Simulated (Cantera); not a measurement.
Thermodynamics of titanium nitride, carbide and oxide coatings, feed Ti(OiPr)4 + NH3 + N2

A closed system holds: 1 mol Ti(OiPr)4, 0.39 mol NH3, 1.3 mol N2, equilibrated at 1600 K.

Equilibrium computed with Cantera from the NASA thermochemical tables; the gas is ideal and each condensed phase is pure. Candidate condensed phases: C, C6H6, C7H8, C8H18, H2O, Ti, TiC, TiN, TiO, TiO2, Ti2O3, Ti3O5, Ti4O7; 139 gas species. The feed counts by its element totals alone. TiN, TiC: taken at fixed stoichiometry. Condensed phases not in the tables: solid solutions among these carbides, nitrides and lower oxides. Rates play no part.

```tsv
P (Pa)	x H2	x CO	x N2	x H	x CH4	x HCN	x H2O	x C2H2 (acetylene)	n C(graphite)	n TiC(s)	n TiN(s)
10	0.722	0.199	0.0740	0.00462	8.51e-8	0.000473	1.25e-8	1.99e-5	6.99	1.00	0
46	0.724	0.199	0.0741	0.00216	3.94e-7	0.000474	5.79e-8	1.99e-5	6.99	1.00	0
220	0.725	0.199	0.0742	0.000987	1.89e-6	0.000475	2.78e-7	1.99e-5	6.99	1.00	0
1000	0.726	0.199	0.0742	0.000463	8.60e-6	0.000475	1.26e-6	2.00e-5	6.99	1.00	0
4600	0.726	0.199	0.0742	0.000216	3.96e-5	0.000475	5.81e-6	2.00e-5	6.99	1.00	0
22000	0.726	0.199	0.0742	9.87e-5	0.000189	0.000475	2.78e-5	2.00e-5	6.99	1.00	0
100000	0.743	0.204	0.0507	4.69e-5	0.000902	0.000397	0.000133	2.04e-5	7.98	0	1.00
```
x: gas mole fraction; n: condensed amount in mol.

From 10.0 Pa to 0.220 bar the condensed part is C(graphite) + TiC(s). At 1.00 bar the condensed part is C(graphite) + TiN(s).
